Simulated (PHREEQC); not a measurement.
PHREEQC input (ion-association model, wateq4f.dat):

```
SOLUTION 1
  temp 25
  units mmol/kgw
  pH 7 charge
  K 6.7
  S(6) 1.6
  B 0.083
  Cl 5.7
  Na 5.7
END
```

Output:

```
Initial solution 1.

-----------------------------Solution composition------------------------------

	Elements           Molality       Moles

	B                 8.300e-05   8.300e-05
	Cl                5.700e-03   5.700e-03
	K                 6.700e-03   6.700e-03
	Na                5.700e-03   5.700e-03
	S(6)              1.600e-03   1.600e-03

----------------------------Description of solution----------------------------

                                       pH  =  11.481      Charge balance
                                       pe  =   4.000
                        Activity of water  =   1.000
                 Ionic strength (mol/kgw)  =   1.386e-02
                       Mass of water (kg)  =   1.000e+00
                 Total alkalinity (eq/kg)  =   3.500e-03
                       Temperature (°C)  =  25.00
                  Electrical balance (eq)  =   3.903e-18
 Percent error, 100*(Cat-|An|)/(Cat+|An|)  =   0.00
                               Iterations  =   9
                                  Total H  = 1.110160e+02
                                  Total O  = 5.551628e+01

----------------------------Distribution of species----------------------------

                                               Log       Log       Log    mole V
   Species          Molality    Activity  Molality  Activity     Gamma  cm³/mol

   OH-             3.417e-03   3.026e-03    -2.466    -2.519    -0.053     (0)
   H+              3.665e-12   3.307e-12   -11.436   -11.481    -0.045      0.00
   H2O             5.551e+01   9.996e-01     1.744    -0.000     0.000     18.07
B             8.300e-05
   H2BO3-          8.258e-05   7.280e-05    -4.083    -4.138    -0.055     (0)
   H3BO3           4.171e-07   4.184e-07    -6.380    -6.378     0.001     (0)
Cl            5.700e-03
   Cl-             5.700e-03   5.049e-03    -2.244    -2.297    -0.053     (0)
H(0)          1.544e-34
   H2              7.719e-35   7.744e-35   -34.112   -34.111     0.001     (0)
K             6.700e-03
   K+              6.655e-03   5.895e-03    -2.177    -2.229    -0.053     (0)
   KSO4-           4.459e-05   3.978e-05    -4.351    -4.400    -0.050     (0)
Na            5.700e-03
   Na+             5.673e-03   5.045e-03    -2.246    -2.297    -0.051     (0)
   NaSO4-          2.722e-05   2.428e-05    -4.565    -4.615    -0.050     (0)
O(0)          1.385e-24
   O2              6.924e-25   6.946e-25   -24.160   -24.158     0.001     (0)
S(6)          1.600e-03
   SO4-2           1.528e-03   9.602e-04    -2.816    -3.018    -0.202     (0)
   KSO4-           4.459e-05   3.978e-05    -4.351    -4.400    -0.050     (0)
   NaSO4-          2.722e-05   2.428e-05    -4.565    -4.615    -0.050     (0)
   HSO4-           3.474e-13   3.088e-13   -12.459   -12.510    -0.051     (0)

------------------------------Saturation indices-------------------------------

  Phase               SI** log IAP   log K(298 K,   1 atm)

  H2(g)           -30.96    -34.11   -3.15  H2
  H2O(g)           -1.51     -0.00    1.51  H2O
  Halite           -6.18     -4.59    1.58  NaCl
  Mirabilite       -6.50     -7.61   -1.11  Na2SO4:10H2O
  O2(g)           -21.27    -24.16   -2.89  O2
  Thenardite       -7.43     -7.61   -0.18  Na2SO4

**For a gas, SI = log10(fugacity). Fugacity = pressure * phi / 1 atm.
  For ideal gases, phi = 1.
```

Precipitation was switched off in this run. Rows of some solids may be left out of the saturation table. The pe isn't typed and stays at its default of 4, so the indices of metals, sulfur and redox gases mean little.
